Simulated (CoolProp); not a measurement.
The numbers come from the reference Helmholtz-energy equation of state, Akasaka 2012 in CoolProp.

Task: For CF3OCH3 (HFE-143m), give the phase and the density (kg/m³), cp (kJ/(kg K)), fugacity coefficient at 281.1 K and 3970 kPa; 360.5 K and 3970 kPa; 400.2 K and 3970 kPa.

Result: 
- 281.1 K and 3970 kPa: liquid; density 1160, cp 1.39, fugacity coefficient 0.0876
- 360.5 K and 3970 kPa: liquid; density 850, cp 1.90, fugacity coefficient 0.481
- 400.2 K and 3970 kPa: supercritical; density 209, cp 1.93, fugacity coefficient 0.692
